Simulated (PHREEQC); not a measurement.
A solution holds 0.0011 mol FeSO4, 9e-05 mol NaHCO3 and 0.0034 mol Na2SO4 per kg of water, at 20 °C. Closed to the air; pH follows from the charge balance.

Computed with PHREEQC (ion-association model, phreeqc.dat).

Q: Give the saturation index SI = log(IAP/K) of Melanterite (FeSO4:7H2O), Siderite (FeCO3), before anything precipitates. Which could form?

A: Melanterite -3.57; Siderite +0.55. Supersaturated: Siderite. (pH 7.48.)

A positive SI says that a solid can form, not how fast.
